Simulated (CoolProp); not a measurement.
The fluid at 293.15 K and 0.0361 MPa (gas) is heated at constant pressure to 368.3 K. The same conditions are run with several fluids, on thermodynamics alone (safety and materials aside).

Computed with CoolProp (reference Helmholtz-energy equation of state of each fluid (diethyl ether: Thol 2014; R134a: Tillner-Roth 1994; propane: Lemmon 2009; sulfur dioxide: Gao 2016; n-perfluoropentane: Gao 2022)).

**Question.** Rank diethyl ether, R134a, propane, sulfur dioxide, n-perfluoropentane by heat (kJ/kg), highest first.

**Answer.** propane (136), diethyl ether (132), R134a (67.2), n-perfluoropentane (64.4), sulfur dioxide (48.6)

```tsv
fluid	final density (kg/m³)
diethyl ether	0.881
R134a	1.21
propane	0.521
sulfur dioxide	0.757
n-perfluoropentane	3.43
```
